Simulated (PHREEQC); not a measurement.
Part of a PHREEQC output (ion-association model, wateq4f.dat) (species under 1e-09 mol/kgw left out):

```
Initial solution 1.

-----------------------------Solution composition------------------------------

	Elements           Molality       Moles

	F                 8.300e-03   8.300e-03
	Na                5.200e-03   5.200e-03
	P                 1.300e-01   1.300e-01

----------------------------Description of solution----------------------------

                                       pH  =   1.593      Charge balance
                                       pe  =   4.000
                        Activity of water  =   0.997
                 Ionic strength (mol/kgw)  =   3.449e-02
                       Mass of water (kg)  =   1.000e+00
                 Total alkalinity (eq/kg)  =  -1.331e-01
                       Temperature (°C)  =  15.00
                  Electrical balance (eq)  =  -7.911e-12
 Percent error, 100*(Cat-|An|)/(Cat+|An|)  =  -0.00
                               Iterations  =  12
                                  Total H  = 1.114055e+02
                                  Total O  = 5.602622e+01

----------------------------Distribution of species----------------------------

                                               Log       Log       Log    mole V
   Species          Molality    Activity  Molality  Activity     Gamma  cm³/mol

   H+              2.929e-02   2.550e-02    -1.533    -1.593    -0.060      0.00
   H2O             5.551e+01   9.971e-01     1.744    -0.001     0.000     18.03
F             8.300e-03
   HF              7.572e-03   7.632e-03    -2.121    -2.117     0.003     (0)
   F-              2.841e-04   2.380e-04    -3.547    -3.623    -0.077     (0)
   H2F2            2.142e-04   2.159e-04    -3.669    -3.666     0.003     (0)
   HF2-            7.601e-06   6.368e-06    -5.119    -5.196    -0.077     (0)
   NaF             5.981e-07   6.028e-07    -6.223    -6.220     0.003     (0)
Na            5.200e-03
   Na+             5.199e-03   4.401e-03    -2.284    -2.356    -0.072     (0)
   NaF             5.981e-07   6.028e-07    -6.223    -6.220     0.003     (0)
P             1.300e-01
   H3PO4           9.580e-02   9.656e-02    -1.019    -1.015     0.003     (0)
   H2PO4-          3.420e-02   2.910e-02    -1.466    -1.536    -0.070     (0)
   HPO4-2          1.291e-07   6.686e-08    -6.889    -7.175    -0.286     (0)

------------------------------Saturation indices-------------------------------

  Phase               SI** log IAP   log K(288 K,   1 atm)

  H2(g)           -11.19    -14.29   -3.11  H2
  H2O(g)           -1.78     -0.00    1.78  H2O
  O2(g)           -64.33    -67.14   -2.81  O2

**For a gas, SI = log10(fugacity). Fugacity = pressure * phi / 1 atm.
  For ideal gases, phi = 1.
```

### Question
What share of the P does its main species hold, and what mean charge does dissolved P carry?

### Answer
H3PO4 holds 74 % of the P; over all its species the charge per P is -0.26.

This is a speciation only: nothing precipitates in the calculation. wateq4f.dat counts part of the HF as a dimer, H2F2, which phreeqc.dat doesn't know; its constant is uncertain. H3PO4, which wateq4f.dat lacks, is added to it with the constant of phreeqc.dat. Rows of some solids may be left out of the saturation table. The pe isn't typed and stays at its default of 4, so the indices of metals, sulfur and redox gases mean little. Solids whose constants lack an enthalpy keep their 25 °C log K in the table.
